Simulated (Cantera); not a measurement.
A closed system holds: 1 mol Fe2O3, a varied amount of H2S, 35 mol N2, at 260000 Pa.

Equilibrium computed with Cantera from the NASA thermochemical tables; the gas is ideal and each condensed phase is pure. Candidate condensed phases: Fe, FeO, Fe(OH)2, Fe(OH)3, FeS, FeSO4, FeS2, Fe2O3, Fe2(SO4)3, Fe3O4, H2O, H2SO4, S; 38 gas species. Metal and sulfide melt together well below either melting point, which pure phases cannot show. Mutual solubility and eutectic melting of coexisting phases are not modelled. The tables' stoichiometric FeO is somewhat more stable than real wüstite, so its field is too wide. FeO, FeS: taken at fixed stoichiometry. The numbers say what is thermodynamically allowed, not how fast it happens.

What condenses at these points (T in °C, n(H2S) in mol): (802, 0.71); (1252, 0.53); (902, 0.12); (1302, 2.4); (952, 1.7); (1302, 0.22); (852, 0.12); (1002, 0.71)?


```
T (°C)  n(H2S) in mol   condensed phases  Fe condensed (%)
------  -------------  -----------------  ----------------
802              0.71        FeS + Fe3O4             100.0
1252             0.53                FeO             100.0
902              0.12              Fe3O4             100.0
1302              2.4          FeO + FeS             100.0
952               1.7        FeS + Fe3O4             100.0
1302             0.22        FeO + Fe3O4             100.0
852              0.12              Fe3O4             100.0
1002             0.71  FeO + FeS + Fe3O4             100.0
```
